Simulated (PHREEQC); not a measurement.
0.16 mol of Quartz (SiO2) reacts with 1 kg of water at 40 °C by the database's rate law, with 17 m² per mol, salt factor 1. O2 is buffered at 0.21 atm. No CO2 enters from the air. Precipitation was switched off in this run.

Base run: PHREEQC, ion-association model, phreeqc.dat. Each further column changes one thing. The table gives dissolved Si (mol/kgw).

| time (s) | base | surface area ten times larger | temperature from 40 to 55 °C |
|---|---|---|---|
| 6000 | 1.89e-9 | 1.89e-8 | 9.16e-9 |
| 9510 | 2.99e-9 | 2.99e-8 | 1.45e-8 |
| 23900 | 7.52e-9 | 7.51e-8 | 3.65e-8 |
| 37900 | 1.19e-8 | 1.19e-7 | 5.79e-8 |
| 60000 | 1.89e-8 | 1.89e-7 | 9.16e-8 |
| 151000 | 4.75e-8 | 4.74e-7 | 2.30e-7 |
| 239000 | 7.52e-8 | 7.50e-7 | 3.65e-7 |
| 600000 | 1.89e-7 | 1.88e-6 | 9.14e-7 |
| 951000 | 2.99e-7 | 2.96e-6 | 1.45e-6 |
| 1510000 | 4.74e-7 | 4.68e-6 | 2.29e-6 |
| 3790000 | 1.19e-6 | 1.15e-5 | 5.72e-6 |
| 6000000 | 1.88e-6 | 1.79e-5 | 9.00e-6 |

Constants without temperature data keep their 25 °C values here.
